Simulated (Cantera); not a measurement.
Cantera with NASA thermochemical tables; ideal gases at 1 bar, condensed phases pure. Values are per mole of reaction as written; species without (g) are pure solids or liquids, kept so even where they would boil at 1 bar. VN, VO: taken at fixed stoichiometry.

V2O5 + 3 N2(g) ⇌ 2 VO + 3 N2O(g)

```tsv
T (K)	ΔH° (kJ)	ΔS° (J/K)	ΔG° (kJ)	log10 K
623	928.7	25.4	912.9	-76.54
673	928.5	25.0	911.6	-70.75
723	928.3	24.8	910.4	-65.77
773	928.2	24.7	909.2	-61.43
823	928.3	24.7	907.9	-57.62
873	___	___	___	___
923	___	___	___	___
```

Q: Some entries are withheld; supply them.

A: 
- 873, ΔH° (kJ): 928.3
- 873, ΔS° (J/K): 24.8
- 873, ΔG° (kJ): 906.7
- 873, log10 K: -54.25
- 923, ΔH° (kJ): 928.5
- 923, ΔS° (J/K): 24.9
- 923, ΔG° (kJ): 905.4
- 923, log10 K: -51.24
